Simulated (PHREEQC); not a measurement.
Synthetic water in mg/L, 25 °C, pH 3.1, pe 10: Na 48; K 13.6; Ca 164; Mg 19.7; Cl 77.1; S(6) as SO4 566; Sr 0.648.

Valence states are taken as typed.

All values are PHREEQC results (ion-association model, wateq4f.dat), not measurements.

Question: Give the saturation index SI = log(IAP/K) of Celestite (SrSO4), Gypsum (CaSO4:2H2O), Epsomite (MgSO4:7H2O), before anything precipitates. Which could form?

Answer: Celestite -1.42; Gypsum -0.73; Epsomite -3.89. All of them are undersaturated. (pH 3.10.)
